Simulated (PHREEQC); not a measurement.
PHREEQC input (ion-association model, wateq4f.dat):

```
SOLUTION 1
  temp 25
  units mmol/kgw
  pH 7 charge
  S(-2) 0.75
  As(3) 3.3
  Na 3.3
END
```

Output (species under 1e-10 mol/kgw left out):

```
Initial solution 1.

-----------------------------Solution composition------------------------------

	Elements           Molality       Moles

	As(3)             3.300e-03   3.300e-03
	Na                3.300e-03   3.300e-03
	S(-2)             7.500e-04   7.500e-04

----------------------------Description of solution----------------------------

                                       pH  =  10.129      Charge balance
                                       pe  =   4.000
                        Activity of water  =   1.000
                 Ionic strength (mol/kgw)  =   3.300e-03
                       Mass of water (kg)  =   1.000e+00
                 Total alkalinity (eq/kg)  =   3.300e-03
                       Temperature (°C)  =  25.00
                  Electrical balance (eq)  =  -1.878e-12
 Percent error, 100*(Cat-|An|)/(Cat+|An|)  =  -0.00
                               Iterations  =  11
                                  Total H  = 1.110196e+02
                                  Total O  = 5.551563e+01

----------------------------Distribution of species----------------------------

                                               Log       Log       Log    mole V
   Species          Molality    Activity  Molality  Activity     Gamma  cm³/mol

   OH-             1.435e-04   1.347e-04    -3.843    -3.871    -0.027     (0)
   H2O             5.551e+01   9.999e-01     1.744    -0.000     0.000     18.07
As(3)         3.300e-03
   H2AsO3-         2.719e-03   2.554e-03    -2.566    -2.593    -0.027     (0)
   AsS(OH)(HS)-    3.129e-04   2.942e-04    -3.505    -3.531    -0.027     (0)
   H3AsO3          2.679e-04   2.681e-04    -3.572    -3.572     0.000     (0)
   HAsO3-2         8.809e-08   6.856e-08    -7.055    -7.164    -0.109     (0)
Na            3.300e-03
   Na+             3.300e-03   3.101e-03    -2.481    -2.508    -0.027     (0)
S(-2)         7.500e-04
   AsS(OH)(HS)-    3.129e-04   2.942e-04    -3.505    -3.531    -0.027     (0)
   HS-             1.239e-04   1.163e-04    -3.907    -3.934    -0.027     (0)
   S-2             2.418e-07   1.890e-07    -6.617    -6.724    -0.107     (0)
   H2S             7.551e-08   7.557e-08    -7.122    -7.122     0.000     (0)

------------------------------Saturation indices-------------------------------

  Phase               SI** log IAP   log K(298 K,   1 atm)

  Arsenolite       -5.76     -7.14   -1.38  As2O3
  As2S3(am)        -4.43    -49.33  -44.90  As2S3
  As_native       -33.43    -45.96  -12.53  As
  Claudetite       -5.80     -7.14   -1.34  As2O3
  H2(g)           -28.26    -31.41   -3.15  H2
  H2O(g)           -1.51     -0.00    1.51  H2O
  H2S(g)           -6.12     -7.12   -1.00  H2S
  O2(g)           -26.67    -29.56   -2.89  O2
  Orpiment         -3.03    -49.33  -46.30  As2S3
  Realgar         -11.82    -31.76  -19.94  AsS
  Sulfur           16.30      1.28  -15.03  S

**For a gas, SI = log10(fugacity). Fugacity = pressure * phi / 1 atm.
  For ideal gases, phi = 1.
```

Precipitation was switched off in this run. The polysulfide entries of wateq4f.dat were taken out for this run. Rows of some solids may be left out of the saturation table. The pe isn't typed and stays at its default of 4, so the indices of metals, sulfur and redox gases mean little.
